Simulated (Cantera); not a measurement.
Cantera run:

```python
import numpy as np
import cantera as ct

gas_names = """
    N2O AL O3 AL2O
""".split()
cond_names = """
    ALN(s)
""".split()


# ... load() reads the species with a 1 bar reference pressure and builds the phases ...
species = {s.name: s for s in load("nasa_gas.yaml", gas_names) + load("nasa_condensed.yaml", cond_names)}
# Each term lists the table entries of one substance; the one whose range holds T is used.
reactions = {
    '3 N2O(g) + 6 Al(g) = O3(g) + 6 AlN':
        [(-3, ['N2O']), (-6, ['AL']), (1, ['O3']), (6, ['ALN(s)'])],
    '3 N2O(g) + 3 Al2O(g) = 2 O3(g) + 6 AlN':
        [(-3, ['N2O']), (-3, ['AL2O']), (2, ['O3']), (6, ['ALN(s)'])],
}


def pick(names, T):
    return next(species[n] for n in names if species[n].thermo.min_temp <= T <= species[n].thermo.max_temp)


results = []
for label, terms in reactions.items():
    print(label)
    print("     T/K   dH/kJ  dS/(J/K)   dG/kJ   log10 K")
    for T in [300, 925, 1000, 1075, 1150, 1225]:
        used = [(nu, pick(names, T)) for nu, names in terms]
        dH = sum(nu * s.thermo.h(T) for nu, s in used) / 1e6
        dS = sum(nu * s.thermo.s(T) for nu, s in used) / 1e3
        dG = dH - T * dS / 1e3
        logK = -dG * 1e6 / (ct.gas_constant * T * np.log(10))
        results.append((label, T, dH, dS, dG, logK, [s.name for _, s in used]))
        print(f"{T:8g} {dH:8.1f} {dS:8.1f} {dG:8.1f} {logK:8.2f}")
```

Result:

```
3 N2O(g) + 6 Al(g) = O3(g) + 6 AlN
     T/K   dH/kJ  dS/(J/K)   dG/kJ   log10 K
     300  -3989.2  -1287.6  -3602.9   627.30
     925  -3968.1  -1257.5  -2804.9   158.39
    1000  -3963.9  -1253.1  -2710.7   141.59
    1075  -3959.6  -1249.0  -2616.9   127.15
    1150  -3955.3  -1245.2  -2523.4   114.61
    1225  -3951.0  -1241.6  -2430.1   103.62
3 N2O(g) + 3 Al2O(g) = 2 O3(g) + 6 AlN
     T/K   dH/kJ  dS/(J/K)   dG/kJ   log10 K
     300  -1433.6   -818.2  -1188.1   206.87
     925  -1411.2   -784.6   -685.4    38.71
    1000  -1407.1   -780.3   -626.8    32.74
    1075  -1402.9   -776.3   -568.4    27.62
    1150  -1398.8   -772.6   -510.3    23.18
    1225  -1394.7   -769.2   -452.5    19.29
```

Source: NASA polynomial tables (part measured, part estimated), evaluated in Cantera. Condensed species are held in their standard states even where they would react or evaporate.
